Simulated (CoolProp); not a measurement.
A single-stage vapour-compression cycle with the fluid: evaporating at 264.15 K (dew point), condensing at 317.15 K (bubble point), superheat 2 K, subcooling 8 K, compressor efficiency 0.7, no pressure losses. The same conditions are run with several fluids, on thermodynamics alone (safety and materials aside).

Computed with CoolProp (reference Helmholtz-energy equation of state of each fluid (1-butene: Lemmon 2005; R1234yf: Lemmon 2022; fluoroethane (R161): Wu 2012; R365MFC: Lemmon 2016; R124: de Vries 1995; hydrogen sulfide: Lemmon 2006)).

```csv
fluid,cooling COP,pressure ratio,discharge temperature (K),refrigerating effect (kJ/kg),volumetric capacity (kJ/m³)
1-butene,2.98,5.59,338.0,296,711
R1234yf,2.70,[?],326.2,110,1420
fluoroethane (R161),2.88,4.68,359.0,294,[?]
R365MFC,[?],10.0,321.5,151,118
R124,2.87,5.78,330.8,116,857
hydrogen sulfide,2.79,[?],[?],382,5090
```

### Question
Complete the blanks.

### Answer

- R1234yf, pressure ratio: 4.89
- fluoroethane (R161), volumetric capacity (kJ/m³): 2220
- R365MFC, cooling COP: 2.94
- hydrogen sulfide, pressure ratio: 3.98
- hydrogen sulfide, discharge temperature (K): 411.2
